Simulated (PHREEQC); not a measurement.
PHREEQC input (ion-association model, phreeqc.dat):

```
SOLUTION 1
  temp 60
  units mmol/kgw
  pH 7 charge
END
USE solution 1
INCREMENTAL_REACTIONS true
KINETICS 1
  Quartz
    -formula SiO2
    -m0 0.1
    -parms 11 1
  -steps 2.5e+07 2.5e+07 2.5e+07 2.5e+07 2.5e+07 2.5e+07 2.5e+07 2.5e+07 2.5e+07 2.5e+07 2.5e+07 2.5e+07 2.5e+07 2.5e+07 2.5e+07 2.5e+07
  -cvode true
EQUILIBRIUM_PHASES 1
  CO2(g) -2.5 10
  O2(g) -0.68 10
SELECTED_OUTPUT 1
  -reset false
  -pH true
  -pe true
  -ionic_strength true
  -water true
  -kinetic_reactants Quartz
  -totals C Si C(-4) C(4)
  -molalities H+ H4SiO4 CO3-2 OH- O2 HCO3- CO2 (CO2)2 H3SiO4- H2SiO4-2
  -saturation_indices Quartz
PRINT
  -reset false
END
```

Selected output (columns that matter, 14 of 16 rows; time (s) added in front):

```
time (s)	pH	mu	C	Si	m_H+	m_H4SiO4	m_OH-	m_HCO3-	si_Quartz	k_Quartz	dk_Quartz
2.5e+07	5.2863	5.1877e-06	5.7171e-05	2.4294e-05	5.1876e-06	2.4292e-05	1.8716e-08	5.1669e-06	-1.0954	0.099976	-2.4294e-05
5e+07	5.2862	5.1886e-06	5.717e-05	4.6634e-05	5.1885e-06	4.6631e-05	1.8713e-08	5.1661e-06	-0.8122	0.099953	-2.234e-05
7.5e+07	5.2861	5.1893e-06	5.7169e-05	6.7177e-05	5.1893e-06	6.7172e-05	1.8711e-08	5.1653e-06	-0.6536	0.099933	-2.0542e-05
1e+08	5.2861	5.1901e-06	5.7169e-05	8.6068e-05	5.19e-06	8.6062e-05	1.8708e-08	5.1646e-06	-0.546	0.099914	-1.8891e-05
1.5e+08	5.286	5.1913e-06	5.7167e-05	0.00011942	5.1913e-06	0.00011941	1.8703e-08	5.1633e-06	-0.4038	0.099881	-1.5977e-05
1.75e+08	5.2859	5.1919e-06	5.7167e-05	0.00013411	5.1918e-06	0.0001341	1.8701e-08	5.1628e-06	-0.3534	0.099866	-1.4694e-05
2e+08	5.2859	5.1924e-06	5.7166e-05	0.00014763	5.1923e-06	0.00014762	1.87e-08	5.1622e-06	-0.3117	0.099852	-1.3514e-05
2.25e+08	5.2858	5.1929e-06	5.7166e-05	0.00016006	5.1928e-06	0.00016004	1.8698e-08	5.1618e-06	-0.2766	0.09984	-1.2429e-05
2.5e+08	5.2858	5.1933e-06	5.7165e-05	0.00017149	5.1933e-06	0.00017147	1.8696e-08	5.1613e-06	-0.2466	0.099829	-1.1431e-05
2.75e+08	5.2858	5.1937e-06	5.7165e-05	0.000182	5.1937e-06	0.00018199	1.8695e-08	5.1609e-06	-0.2208	0.099818	-1.0514e-05
3.25e+08	5.2857	5.1944e-06	5.7164e-05	0.00020056	5.1944e-06	0.00020055	1.8692e-08	5.1602e-06	-0.1786	0.099799	-8.8936e-06
3.5e+08	5.2857	5.1947e-06	5.7164e-05	0.00020874	5.1947e-06	0.00020873	1.8691e-08	5.1599e-06	-0.1613	0.099791	-8.1799e-06
3.75e+08	5.2857	5.195e-06	5.7164e-05	0.00021627	5.195e-06	0.00021625	1.869e-08	5.1596e-06	-0.1459	0.099784	-7.5235e-06
4e+08	5.2856	5.1953e-06	5.7163e-05	0.00022319	5.1952e-06	0.00022317	1.8689e-08	5.1594e-06	-0.1322	0.099777	-6.9198e-06
```

Species that the database lacks are ignored. Away from 25 °C the constants follow the database's enthalpies or fits; those with neither stay at their 25 °C values.
